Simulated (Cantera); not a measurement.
Adiabatic ignition

An adiabatic, constant-volume homogeneous reactor starts with C2H4 : O2 : N2 = 1 : 1.5 : 5.64 (molar parts), equivalence ratio 2.0, at 1498 K and 7500 Torr.

Model: GRI-Mech 3.0 (53 species, 325 reactions), integrated in Cantera. GRI-Mech 3.0 was tuned for natural gas; its chemistry of ethylene as a main component is partial and can be far from experiment. Above 3000 K some thermodynamic fits are extrapolated.

```csv
t (s),T (K),P (bar),x C2H4,x O2,x H2O,x OH,x HCO
7.00e-6,3195,25.5,3.08e-10,9.93e-5,0.0799,0.00435,5.24e-6
2.79e-5,3178,25.4,<1e-12,0.000119,0.0791,0.00467,5.50e-6
0.000111,3179,25.4,<1e-12,0.000119,0.0791,0.00467,5.50e-6
0.000442,3179,25.4,<1e-12,0.000119,0.0791,0.00467,5.50e-6
0.00176,3179,25.4,<1e-12,0.000119,0.0791,0.00467,5.50e-6
0.00700,3179,25.4,<1e-12,0.000119,0.0791,0.00467,5.50e-6
0.0279,3179,25.4,<1e-12,0.000119,0.0791,0.00467,5.50e-6
0.111,3179,25.4,<1e-12,0.000119,0.0791,0.00467,5.50e-6
0.442,3179,25.4,<1e-12,0.000119,0.0791,0.00467,5.50e-6
1.76,3179,25.4,<1e-12,0.000119,0.0791,0.00467,5.50e-6
7.00,3179,25.4,<1e-12,0.000119,0.0791,0.00467,5.50e-6
```
x: mole fraction; the columns are a selection and need not sum to one.

```json
{
  "time_of_steepest_temperature_rise": "5.07 µs",
  "temperature at 7.00 s": "3179 K",
  "equilibrium_temperature": "3179 K",
  "x(C2H4) at 7.00 s": "<1e-12 (gas-phase equilibrium <1e-12)",
  "x(O2) at 7.00 s": "0.000119 (gas-phase equilibrium 0.000119)",
  "x(H2O) at 7.00 s": "0.0791 (gas-phase equilibrium 0.0791)"
}
```
